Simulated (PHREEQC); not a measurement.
Consider water at 20 °C with 8.1 mmol/kgw HF, 0.004 mmol/kgw H4SiO4 and 39 mmol/kgw HCl. Closed to the air; pH follows from the charge balance.

Equilibrium calculation in PHREEQC: ion-association model, wateq4f.dat.

Q: Give the saturation index SI = log(IAP/K) of SiO2(a) (SiO2), Chalcedony (SiO2), Quartz (SiO2), before anything precipitates. Which could form?

A: SiO2(a) -4.73; Chalcedony -3.87; Quartz -3.43. All of them are undersaturated. (pH 1.47.)

SiF6-2 is the database's only silicon fluoride.

A positive SI says that a solid can form, not how fast.
